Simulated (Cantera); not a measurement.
Standard-state values (1 bar) from the NASA 1993 polynomials, evaluated with Cantera. Values are per mole of reaction as written; species without (g) are pure solids or liquids, kept so even where they would boil at 1 bar.

Problem. Between 800 and 1600 K, where is each reaction favourable under standard conditions?
- 2 SrO + 4 Cl(g) = O₂(g) + 2 SrCl₂
- SrCl₂ + NO(g) = 2 Cl(g) + N(g) + SrO

Solution. 
- 2 SrO + 4 Cl(g) = O₂(g) + 2 SrCl₂: ΔG° is -690 kJ at 800 K and -457 kJ at 1600 K; it stays negative (K > 1). ΔH° is -876 kJ and ΔS° -262 J/K at 1600 K.
- SrCl₂ + NO(g) = 2 Cl(g) + N(g) + SrO: ΔG° is 689 kJ at 800 K and 530 kJ at 1600 K; it stays positive (K < 1). ΔH° is 825 kJ and ΔS° 185 J/K at 1600 K.
